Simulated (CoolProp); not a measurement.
A single-stage vapour-compression cycle with acetone: evaporating at 299.15 K (dew point), condensing at 363.15 K (bubble point), superheat 5 K, subcooling 0 K, compressor efficiency 0.9, no pressure losses. Each further row changes one setting.

Model: reference Helmholtz-energy equation of state, Lemmon 2006, in CoolProp. It is a short technical equation, of lower accuracy than the large ones.

```
case                              cooling COP  pressure ratio  discharge temperature (K)  refrigerating effect (kJ/kg)  volumetric capacity (kJ/m³)
--------------------------------  -----------  --------------  -------------------------  ----------------------------  ---------------------------
as stated                                3.47            8.91                      391.3                           397                          299
evaporating temperature 304.15 K   (withheld)      (withheld)                 (withheld)                           403                          370
condensing temperature 358.15 K          3.84      (withheld)                 (withheld)                           408                          308
subcooling 5 K                     (withheld)            8.91                      391.3                           408                          308
superheat 15 K                           3.47            8.91                      401.7                    (withheld)                          299
compressor efficiency 0.8                3.09            8.91                 (withheld)                           397                          299
```

Problem. Fill in the missing entries.

Solution. 
- evaporating temperature 304.15 K, cooling COP: 3.89
- evaporating temperature 304.15 K, pressure ratio: 7.22
- evaporating temperature 304.15 K, discharge temperature (K): 388.4
- condensing temperature 358.15 K, pressure ratio: 7.75
- condensing temperature 358.15 K, discharge temperature (K): 385.4
- subcooling 5 K, cooling COP: 3.57
- superheat 15 K, refrigerating effect (kJ/kg): 411
- compressor efficiency 0.8, discharge temperature (K): 399.5
